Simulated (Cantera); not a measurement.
Charge: 1 mol CF4, 0.05 mol F2, 0.27 mol H2, at 2050 K and 750 Torr.

Equilibrium computed with Cantera from the NASA thermochemical tables; the gas is ideal and each condensed phase is pure. Candidate condensed phases: C, C6H6, C7H8, C8H18; 95 gas species. Gases not in the tables: C2F6 and larger saturated fluorocarbons. Equilibrium is a limit: real reactors are often held back by kinetics, nucleation or transport.

Base state: CF4 0.608, HF 0.374, CF2 0.0130, CF3 0.00278, F 0.00159, CHF3 3.32e-5 (mole fractions); condensed: C(graphite).

Task: What changes in the equilibrium state with this change: H2 from 0.27 to 0.078 mol?

Result: 
| species | before | after |
|---|---|---|
| CF4 | 0.608 | 0.844 |
| HF | 0.374 | 0.135 |
| CF2 | 0.0130 | 0.0153 |
| CHF3 | 3.32e-5 | 1.41e-5 |
| CF3 | 0.00278 | 0.00355 |
| F | 0.00159 | 0.00172 |
| CF | 9.38e-6 | 1.02e-5 |
| C(graphite), mol | 0.100 | 0.00460 |

Task: What changes in the equilibrium state with this change: CF4 replaced by CCl4?

Result: 
| species | before | after |
|---|---|---|
| Cl | 0 | 0.504 |
| Cl2 | 0 | 0.321 |
| HCl | 0 | 0.142 |
| CF4 | 0.608 | 3.32e-6 |
| HF | 0.374 | 0.0320 |
| CF2 | 0.0130 | 3.04e-5 |
| C2Cl2 | 0 | 0.000287 |
| ClF | 0 | 8.84e-5 |
| CCl2 | 0 | 2.72e-5 |
| CCl3 | 0 | 1.49e-5 |
| CF3 | 0.00278 | 3.14e-7 |
| C(graphite), mol | 0.100 | 0.998 |
